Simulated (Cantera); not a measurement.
Input (Python, Cantera) and output of one run.

```python
import numpy as np
import cantera as ct

gas_names = """
    C CCL CCLF3 CCL2 CCL2F2 CCL3 CCL3F CCL4 CF CF2 CF3 CF4 CH CHCL CHCLF2 CHCL2F CHCL3 CHF3 CH2 CH2CLF
    CH2CL2 CH2F2 CH3 CH3CL CH3F CH4 C2 C2CL2 C2CL4 C2CL6 C2F2 C2F4 C2H C2HCL C2HF C2H2,acetylene
    C2H2,vinylidene C2H3,vinyl C2H4 C2H5 C2H6 C3 C3H3,propargyl C3H4,allene C3H4,propyne C3H4,cyclo-
    C3H5,allyl C3H6,propylene C3H6,cyclo- C3H7,n-propyl C3H7,i-propyl C3H8 C4 C4H2 C4H4,1,3-cyclo-
    C4H6,butadiene C4H6,2-butyne C4H6,cyclo- C4H8,1-butene C4H8,cis2-buten C4H8,tr2-butene
    C4H8,isobutene C4H8,cyclo- C4H9,n-butyl C4H9,i-butyl C4H9,s-butyl C4H9,t-butyl C4H10,isobutane
    C4H10,n-butane C5 C5H6,1,3cyclo- C5H8,cyclo- C5H10,1-pentene C5H10,cyclo- C5H11,pentyl
    C5H11,t-pentyl C5H12,n-pentane C5H12,i-pentane CH3C(CH3)2CH3 C6H2 C6H5,phenyl C6H6 C6H10,cyclo-
    C6H12,1-hexene C6H12,cyclo- C6H13,n-hexyl C7H7,benzyl C7H8 C7H14,1-heptene C7H15,n-heptyl
    C7H16,n-heptane C8H8,styrene C8H10,ethylbenz C8H16,1-octene C8H17,n-octyl C8H18,isooctane
    C8H18,n-octane C9H19,n-nonyl C10H8,naphthale C10H21,n-decyl C12H9,o-bipheny C12H10,bipheny CL CLF
    CLF3 CL2 F F2 H HCL HF H2 H2F2 H3F3 H4F4 H5F5 H6F6 H7F7
""".split()
cond_names = """
    C(gr) C6H6(L) C7H8(L) C8H18(L),n-octa
""".split()


def load(file, names, dense=False):
    # The tables refer to 1 bar. Condensed volumes are neglected.
    table = {s.name: s for s in ct.Species.list_from_file(file)}
    out = []
    for n in names:
        d = dict(table[n].input_data)
        d["thermo"] = dict(d["thermo"], **{"reference-pressure": 1e5})
        if dense:
            d["equation-of-state"] = {"model": "constant-volume", "density": "1e6 g/cm^3"}
        out.append(ct.Species.from_dict(d))
    return out


gas = ct.Solution(thermo="ideal-gas", species=load("nasa_gas.yaml", gas_names))
cond = {s.name: ct.Solution(thermo="fixed-stoichiometry", species=[s], name=s.name)
        for s in load("nasa_condensed.yaml", cond_names, dense=True)}
atoms = {
    'CCl4': {'C': 1, 'CL': 4},
    'F2': {'F': 2},
    'H2': {'H': 2},
}
top_T = {'C(gr)': 4500}  # K; cautious upper limits of use, not melting points


def equilibrate(T, P, feed):
    n = {}
    for name, mol in feed.items():
        for a, k in atoms[name].items():
            n[a] = n.get(a, 0.0) + k * mol
    gas.TPX = T, P, n
    mass = sum(n.values()) * gas.mean_molecular_weight
    gas.equilibrate("TP")
    valid = [c for c in cond.values() if c.min_temp <= T <= top_T.get(c.name, c.max_temp)]
    mix = ct.Mixture([(gas, mass / gas.mean_molecular_weight)] + [(c, 0.0) for c in valid])
    mix.T, mix.P = T, P
    mix.equilibrate("TP", solver="vcs", rtol=1e-11, max_steps=5000)
    return mix


results = []
feed = {'CCl4': 1, 'F2': 0.01, 'H2': 2}  # mol
T = 698  # K
P = 13332.2  # Pa
mix = equilibrate(T, P, feed)
results.append((T, P, feed, dict(zip(mix.species_names, mix.species_moles))))
print(gas.report(threshold=1e-06))
for i in range(1, mix.n_phases):
    print(f"{mix.phase(i).name:16s} {mix.phase_moles(i):12.5e} mol")
```

Result:

```
       temperature   698 K
          pressure   13332 Pa
           density   0.083763 kg/m^3
  mean mol. weight   36.462 kg/kmol
   phase of matter   gas

                          1 kg             1 kmol
                     ---------------   ---------------
          enthalpy       -2.2275e+06        -8.122e+07  J
   internal energy       -2.3867e+06       -8.7024e+07  J
           entropy              6282        2.2905e+05  J/K
    Gibbs function       -6.6124e+06        -2.411e+08  J
 heat capacity c_p            822.43             29987  J/K
 heat capacity c_v            594.39             21673  J/K

                      mass frac. Y      mole frac. X     chem. pot. / RT
                     ---------------   ---------------   ---------------
               CL2         0.0048452         0.0024917           -36.018
               HCL           0.99241           0.99252           -41.384
                HF          0.002736         0.0049865           -76.154
     [ +115 minor]         3.815e-06        1.0857e-06

C(gr)             9.99996e-01 mol
```

Equilibrium computed with Cantera from the NASA thermochemical tables; the gas is ideal and each condensed phase is pure.
